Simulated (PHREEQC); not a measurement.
PHREEQC input (ion-association model, phreeqc.dat):

```
SOLUTION 1
  temp 25
  units mmol/kgw
  pH 7 charge
  C(4) 0.1
  Na 0.1
  Cl 0.26
  Mg 0.13
END
USE solution 1
INCREMENTAL_REACTIONS true
KINETICS 1
  Pyrite
    -m0 0.16
    -parms 1.1 0.67 0.5 -0.11
  -steps 3000 1750 2790 4360 7000 11100 17500 27900 43600 70000 111000 175000 279000 436000 700000 1.11e+06
  -cvode true
EQUILIBRIUM_PHASES 1
  O2(g) -0.68 10
SELECTED_OUTPUT 1
  -reset false
  -pH true
  -pe true
  -ionic_strength true
  -water true
  -kinetic_reactants Pyrite
  -totals C Cl Fe Mg Na S C(-4) C(4) Fe(2) Fe(3)
    S(-2) S(6)
  -molalities H+ Mg+2 Na+ Fe+2 Cl- CO3-2 SO4-2 OH- O2 HCO3-
    CO2 (CO2)2 HSO4- S-2 HS- H2S MgOH+ MgCO3 MgHCO3+ MgSO4
    NaOH NaCO3- NaHCO3 NaSO4- FeOH+ Fe(OH)3- FeCl+ FeCO3 FeHCO3+ FeSO4
    FeHSO4+ Fe(HS)2 Fe(HS)3- Fe+3 FeOH+2 Fe(OH)2+ Fe(OH)3 Fe(OH)4- Fe(OH)2 Fe2(OH)2+4
    Fe3(OH)4+5 FeCl+2 FeCl2+ FeCl3 FeSO4+ FeHSO4+2 Fe(SO4)2-
  -saturation_indices Pyrite Goethite Halite
PRINT
  -reset false
END
```

Selected output (columns that matter, 16 of 16 rows; time (s) added in front):

```
time (s)	pH	mu	Cl	Fe	S	m_H+	m_Mg+2	m_Na+	m_Cl-	si_Pyrite	si_Goethite	si_Halite	k_Pyrite	dk_Pyrite
3000	7.0831	0.00049912	0.00026	4.2066e-06	8.4132e-06	8.4637e-08	0.00012967	9.9992e-05	0.00026	-242.24	7.9615	-9.1772	0.16	-4.2066e-06
4750	6.8829	0.00050469	0.00026	6.3784e-06	1.2757e-05	1.3424e-07	0.00012958	9.999e-05	0.00026	-240.98	8.0529	-9.1773	0.15999	-2.1718e-06
7540	6.66	0.00051363	0.00026	9.6622e-06	1.9324e-05	2.2432e-07	0.00012944	9.9988e-05	0.00026	-239.68	8.1061	-9.1775	0.15999	-3.2839e-06
11900	6.3996	0.00052748	0.00026	1.4492e-05	2.8985e-05	4.0869e-07	0.00012923	9.9984e-05	0.00026	-238.29	8.0999	-9.1778	0.15999	-4.8301e-06
18900	6.0396	0.00054915	0.00026	2.1662e-05	4.3324e-05	9.3661e-07	0.00012892	9.9979e-05	0.00026	-236.63	7.9767	-9.1783	0.15998	-7.1696e-06
30000	5.3457	0.00058364	0.00026	3.1683e-05	6.3367e-05	4.6328e-06	0.00012849	9.9972e-05	0.00026	-234.01	7.4866	-9.179	0.15997	-1.0022e-05
47500	4.5263	0.00065303	0.00026	4.4387e-05	8.8774e-05	3.0604e-05	0.00012794	9.9961e-05	0.00026	-231.15	6.7885	-9.1804	0.15996	-1.2704e-05
75400	4.1461	0.00076174	0.00026	6.2011e-05	0.00012402	7.3609e-05	0.0001272	9.9947e-05	0.00026	-229.64	6.5001	-9.1824	0.15994	-1.7624e-05
119000	3.8921	0.00092177	0.00026	8.7507e-05	0.00017501	0.00013246	0.0001262	9.9927e-05	0.00026	-228.51	6.3272	-9.1851	0.15991	-2.5496e-05
189000	3.6849	0.0011637	0.00026	0.00012613	0.00025225	0.00021422	0.00012482	9.9897e-05	0.00025999	-227.53	6.1903	-9.1887	0.15987	-3.8618e-05
300000	3.5072	0.0015188	0.00026	0.00018443	0.00036887	0.00032409	0.00012302	9.9857e-05	0.00025997	-226.65	6.0658	-9.1934	0.15982	-5.8308e-05
475000	3.3509	0.0020208	0.00026	0.0002725	0.00054501	0.00046702	0.00012078	9.9803e-05	0.00025993	-225.87	5.9407	-9.1992	0.15973	-8.8069e-05
754000	3.2095	0.0027123	0.00026	0.00040758	0.00081517	0.00065096	0.0001181	9.9733e-05	0.00025986	-225.18	5.804	-9.206	0.15959	-0.00013508
1.19e+06	3.0803	0.0036223	0.00026	0.0006113	0.0012226	0.00088266	0.00011506	9.9645e-05	0.00025976	-224.57	5.65	-9.2137	0.15939	-0.00020371
1.89e+06	2.9544	0.004841	0.00026	0.00092733	0.0018547	0.0011886	0.00011158	9.9533e-05	0.00025961	-224.01	5.4663	-9.2225	0.15907	-0.00031603
3e+06	2.8288	0.0064655	0.00026001	0.0014115	0.0028229	0.0016009	0.0001077	9.9392e-05	0.00025942	-223.49	5.2475	-9.2324	0.15859	-0.00048412
```

Along this series the solution becomes supersaturated in solids that the run did not let form, among them Goethite. Complexes and solids missing from the database can't appear.
